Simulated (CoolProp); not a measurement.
A single-stage vapour-compression cycle with 1-butene: evaporating at 239.15 K (dew point), condensing at 273.15 K (bubble point), superheat 10 K, subcooling 8 K, compressor efficiency 0.7, no pressure losses. Each further row changes one setting.

Values from CoolProp's reference Helmholtz-energy equation of state, Lemmon 2005. It is a short technical equation, of lower accuracy than the large ones.

```tsv
case	cooling COP	pressure ratio	discharge temperature (K)	refrigerating effect (kJ/kg)	volumetric capacity (kJ/m³)
as stated	4.60	4.33	307.8	376	308
evaporating temperature 244.15 K	5.60	3.39	303.3	382	393
condensing temperature 268.15 K	5.48	3.58	300.2	386	316
subcooling 13 K	4.73	4.33	307.8	386	316
superheat 20 K	4.58	4.33	318.4	389	306
compressor efficiency 0.6	3.94	4.33	316.2	376	308
```
